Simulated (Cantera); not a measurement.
Charge: 1 mol TEOS, 0.12 mol O3, 140 mol N2.

Cantera equilibrium calculation (NASA polynomials, part measured and part estimated; ideal gas, pure solids and liquids). Candidate condensed phases: C, C6H6, C7H8, C8H18, H2O, Si, SiC, SiO2, Si2N2O, Si3N4; 151 gas species. The feed counts by its element totals alone. N2 is the only nitrogen source here; it is nearly inert below about 1500 K, so the nitride shown seldom forms there in practice. Mutual solubility and eutectic melting of coexisting phases are not modelled. The tables hold silica as quartz up to 1696 K and as liquid above; real silica turns to tridymite and cristobalite and melts near 1996 K. The numbers say what is thermodynamically allowed, not how fast it happens.

Stable condensed phases, one row left out:

```
T in K \ P in Pa
              5     17     59    210    710   2400   8400  29000 100000
   1425       A      A      A      A      B      B      B      B      B
   1325       A      A      B      B      B      B      B      B      B
   1225       B      B      B      B      B      B      B      B      C
   1025       B      B      B      B      C      D      D      D      D
    925       B      C      D      D      D      D      D      D      D
    825       D      D      D      D      D      D      D      D      D
    725       D      D      D      D      D      D      D      D      D
    625       D      D      D      D      D      D      D      D      D
    525       D      D      D      D      D      D      D      D      D
```

A: C + SiC; B: C + Si2N2O; C: C + SiO2 + Si2N2O; D: C + SiO2.

Task: Give the row for 1125 K.

Result: 5: C + Si2N2O; 17: C + Si2N2O; 59: C + Si2N2O; 210: C + Si2N2O; 710: C + Si2N2O; 2400: C + Si2N2O; 8400: C + SiO2 + Si2N2O; 29000: C + SiO2; 100000: C + SiO2.
